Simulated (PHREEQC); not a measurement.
Part of a PHREEQC output (ion-association model, phreeqc.dat) (species under 1e-09 mol/kgw left out):

```
Initial solution 1.

-----------------------------Solution composition------------------------------

	Elements           Molality       Moles

	P                 1.260e-03   1.260e-03

----------------------------Description of solution----------------------------

                                       pH  =   2.982      Charge balance
                                       pe  =   4.000
    Specific Conductance (µS/cm,  35°C)  = 497
                        Density (g/cm³)  =   0.99411
                               Volume (L)  =   1.00605
                        Activity of water  =   1.000
                 Ionic strength (mol/kgw)  =   1.081e-03
                       Mass of water (kg)  =   1.000e+00
                 Total alkalinity (eq/kg)  =  -1.260e-03
                       Temperature (°C)  =  35.00
                  Electrical balance (eq)  =   3.085e-18
 Percent error, 100*(Cat-|An|)/(Cat+|An|)  =   0.00
                               Iterations  =   8
                                  Total H  = 1.110162e+02
                                  Total O  = 5.551126e+01

----------------------------Distribution of species----------------------------

                                               Log       Log       Log    mole V
   Species          Molality    Activity  Molality  Activity     Gamma  cm³/mol

   H+              1.081e-03   1.043e-03    -2.966    -2.982    -0.016      0.00
   H2O             5.551e+01   1.000e+00     1.744    -0.000     0.000     18.12
P             1.260e-03
   H2PO4-          1.081e-03   1.041e-03    -2.966    -2.982    -0.016     32.96
   H3PO4           1.793e-04   1.794e-04    -3.746    -3.746     0.000     47.88
   HPO4-2          7.598e-08   6.545e-08    -7.119    -7.184    -0.065      6.31

------------------------------Saturation indices-------------------------------

  Phase               SI** log IAP   log K(308 K,   1 atm)

  H2(g)           -14.03    -17.16   -3.12  H2
  H2O(g)           -1.26     -0.00    1.26  H2O
  O2(g)           -51.99    -54.95   -2.96  O2

**For a gas, SI = log10(fugacity). Fugacity = pressure * phi / 1 atm.
  For ideal gases, phi = 1.
```

Task: What share of the P does its main species hold, and what mean charge does dissolved P carry?

Result: H2PO4- holds 86 % of the P; over all its species the charge per P is -0.86.

This is a speciation only: nothing precipitates in the calculation. Species that the database lacks are ignored. Rows of some solids may be left out of the saturation table. The pe isn't typed and stays at its default of 4, so the indices of metals, sulfur and redox gases mean little. Solids whose constants lack an enthalpy keep their 25 °C log K in the table.
